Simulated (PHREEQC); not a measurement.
Predominance of Fe at 25 °C: total Fe 0.002 mol/kgw, in an inert sodium salt; pH is set by adding NaOH or an inert acid, and the ionic strength runs from 0.017 to 0.15 mol/kgw over the map. No CO2 enters from the air. The second axis is pe, inside the stability field of water, with full redox equilibrium. Only these solids could form: Goethite, Magnetite.  Each point names the form that holds most of the Fe.

Model: ion-association model, wateq4f.dat, run in PHREEQC.

Task: Which form predominates at each of these points? (1) pH 13, pe -10 (Eh -0.59 V); (2) pH 9, pe -7 (Eh -0.41 V); (3) pH 1, pe 0.5 (Eh 0.03 V); (4) pH 6, pe 3.5 (Eh 0.21 V).

Result: (1) Magnetite (solid); (2) Magnetite (solid); (3) Fe+2; (4) Goethite (solid).

Phases and species missing from the database can't appear, and slow reactions may keep a real system off this map.  Solid Fe(OH)2 and iron metal are not in the database.
